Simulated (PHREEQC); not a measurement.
0.54 mol of Pyrite (FeS2) reacts with 1 kg of water holding 0.35 mmol/kgw KCl at 25 °C by the database's rate law, with log area -0.5 (m² per mol), exponents 0.67, 0.5 (O2) and -0.11 (H+). O2 is buffered at 0.21 atm. The system is closed to CO2. Solids allowed: Fe(OH)3(a), Sylvite, Jarosite-K. Others were left out.

The series has 16 steps of time (s), from 2000 to 2000000.

The numbers come from PHREEQC with the ion-association model, phreeqc.dat.

**Question.** Which solids form, in which order, and at which step of the series does each first stand?

**Answer.** Fe(OH)3(a) from the start (pH 6.20), last present at time = 502000 s; Jarosite-K from time = 796000 s (pH 3.93).
